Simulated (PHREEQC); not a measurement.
Polishing slurry liquid

Consider water at 25 °C with 0.12 mol HNO3, 9.1e-05 mol Fe(NO3)3 and 0.012 mol CO2 per kg of water. Closed to the air; pH follows from the charge balance.

Model: ion-association model, wateq4f.dat, run in PHREEQC.

### Question
Give the saturation index SI = log(IAP/K) of Hematite (Fe2O3), Goethite (FeOOH), before anything precipitates. Which could form?

### Answer
Hematite +0.37; Goethite -0.82. Supersaturated: Hematite. (pH 1.01.)

A positive SI says that a solid can form, not how fast.
